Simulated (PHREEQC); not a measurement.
Part of a PHREEQC output (ion-association model, wateq4f.dat) (species under 1e-09 mol/kgw left out):

```
Initial solution 1.

-----------------------------Solution composition------------------------------

	Elements           Molality       Moles

	B                 1.100e-03   1.100e-03
	Cl                1.500e-03   1.500e-03
	F                 4.100e-02   4.100e-02
	N(-3)             2.200e-03   2.200e-03
	Si                1.100e-03   1.100e-03

----------------------------Description of solution----------------------------

                                       pH  =   2.249      Charge balance
                                       pe  =   4.000
                        Activity of water  =   0.999
                 Ionic strength (mol/kgw)  =   9.461e-03
                       Mass of water (kg)  =   1.000e+00
                 Total alkalinity (eq/kg)  =  -4.030e-02
                       Temperature (°C)  =  20.00
                  Electrical balance (eq)  =  -6.763e-14
 Percent error, 100*(Cat-|An|)/(Cat+|An|)  =  -0.00
                               Iterations  =  11
                                  Total H  = 1.110539e+02
                                  Total O  = 5.550624e+01

----------------------------Distribution of species----------------------------

                                               Log       Log       Log    mole V
   Species          Molality    Activity  Molality  Activity     Gamma  cm³/mol

   H+              6.161e-03   5.642e-03    -2.210    -2.249    -0.038      0.00
   H2O             5.551e+01   9.993e-01     1.744    -0.000     0.000     18.05
B             1.100e-03
   BF4-            1.083e-03   9.752e-04    -2.965    -3.011    -0.046     (0)
   BF3OH-          1.577e-05   1.420e-05    -4.802    -4.848    -0.046     (0)
   BF2(OH)2-       7.828e-07   7.049e-07    -6.106    -6.152    -0.046     (0)
   H3BO3           3.479e-07   3.486e-07    -6.459    -6.458     0.001     (0)
Cl            1.500e-03
   Cl-             1.500e-03   1.355e-03    -2.824    -2.868    -0.044     (0)
F             4.100e-02
   HF              2.291e-02   2.296e-02    -1.640    -1.639     0.001     (0)
   F-              3.284e-03   2.966e-03    -2.484    -2.528    -0.044     (0)
   H2F2            1.637e-03   1.641e-03    -2.786    -2.785     0.001     (0)
   SiF6-2          1.100e-03   7.442e-04    -2.959    -3.128    -0.170     (0)
   BF4-            1.083e-03   9.752e-04    -2.965    -3.011    -0.046     (0)
   HF2-            2.774e-04   2.505e-04    -3.557    -3.601    -0.044     (0)
   BF3OH-          1.577e-05   1.420e-05    -4.802    -4.848    -0.046     (0)
   BF2(OH)2-       7.828e-07   7.049e-07    -6.106    -6.152    -0.046     (0)
N(-3)         2.200e-03
   NH4+            2.200e-03   1.991e-03    -2.658    -2.701    -0.043     (0)
Si            1.100e-03
   SiF6-2          1.100e-03   7.442e-04    -2.959    -3.128    -0.170     (0)

------------------------------Saturation indices-------------------------------

  Phase               SI** log IAP   log K(293 K,   1 atm)

  Chalcedony       -5.74     -9.35   -3.61  SiO2
  Cristobalite     -5.69     -9.35   -3.66  SiO2
  H2(g)           -12.50    -15.63   -3.13  H2
  H2O(g)           -1.64     -0.00    1.64  H2O
  NH3(g)          -11.72     -9.85    1.87  NH3
  O2(g)           -59.92    -62.77   -2.85  O2
  Quartz           -5.30     -9.35   -4.06  SiO2
  Silicagel        -6.28     -9.35   -3.07  SiO2
  SiO2(a)          -6.60     -9.35   -2.75  SiO2

**For a gas, SI = log10(fugacity). Fugacity = pressure * phi / 1 atm.
  For ideal gases, phi = 1.
```

Q: What share of the F does its main species hold, and what mean charge does dissolved F carry?

A: HF holds 56 % of the F; over all its species the charge per F is -0.17.

This is a speciation only: nothing precipitates in the calculation. wateq4f.dat counts part of the HF as a dimer, H2F2, which phreeqc.dat doesn't know; its constant is uncertain. SiF6-2 is the database's only silicon fluoride. Real BF4- forms and hydrolyses slowly; the run takes it at equilibrium. Rows of some solids may be left out of the saturation table. The pe isn't typed and stays at its default of 4, so the indices of metals, sulfur and redox gases mean little.
